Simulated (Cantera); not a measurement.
## Dilute partial oxidation

A perfectly stirred reactor is fed with C2H6 : O2 : N2 = 0.0049 : 0.0043 : 1 (molar parts), at 101000 Pa; it is held at 1348 K, and followed from long to short residence time.

Model: GRI-Mech 3.0 (53 species, 325 reactions), integrated in Cantera.

```
τ (s)     x C2H6      x O2     x NO2     x H2    x H2O2     x OH    x C2H4
------  --------  --------  --------  -------  --------  -------  --------
4.2      1.27e-5  0.000119    <1e-12  0.00666  7.52e-11  1.93e-8   9.28e-5
1.2      2.38e-5  0.000202  1.64e-12  0.00680  1.67e-10  4.14e-8  0.000150
0.36     4.44e-5  0.000339  3.81e-12  0.00685  3.44e-10  8.84e-8  0.000248
0.11     8.69e-5  0.000575  8.25e-12  0.00677  7.03e-10  1.90e-7  0.000425
0.031   0.000195   0.00103  1.72e-11  0.00643   1.63e-9  4.27e-7  0.000781
0.0092  0.000468   0.00181  2.95e-11  0.00558   4.21e-9  8.60e-7   0.00136
0.0027   0.00124   0.00300  2.79e-11  0.00389   1.15e-8  1.28e-6   0.00199
```
x: mole fraction; the columns are a selection and need not sum to one.
